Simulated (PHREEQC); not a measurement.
Predominance of As at 25 °C: total As 1e-05 mol/kgw, P 0.00022, in an inert sodium salt; pH is set by adding NaOH or an inert acid, and the ionic strength runs from 0.011 to 0.15 mol/kgw over the map. No CO2 enters from the air. The second axis is pe, inside the stability field of water, with full redox equilibrium. Solids allowed: Arsenolite, As_native. Others were left out.  Each point names the form that holds most of the As.

All values are PHREEQC results (ion-association model, wateq4f.dat), not measurements.

Problem. Which form predominates at each of these points? (1) pH 4, pe 8 (Eh 0.47 V); (2) pH 1, pe 15 (Eh 0.89 V); (3) pH 13, pe 5 (Eh 0.30 V); (4) pH 3, pe 1 (Eh 0.06 V); (5) pH 10, pe 5 (Eh 0.30 V); (6) pH 13, pe -6 (Eh -0.35 V); (7) pH 9, pe 9 (Eh 0.53 V).

Solution. (1) H2AsO4-; (2) H3AsO4 (aq); (3) AsO4-3; (4) H3AsO3 (aq); (5) HAsO4-2; (6) AsO4-3; (7) HAsO4-2.

Phases and species missing from the database can't appear, and slow reactions may keep a real system off this map. H3PO4, which wateq4f.dat lacks, is added to it with the constant of phreeqc.dat.
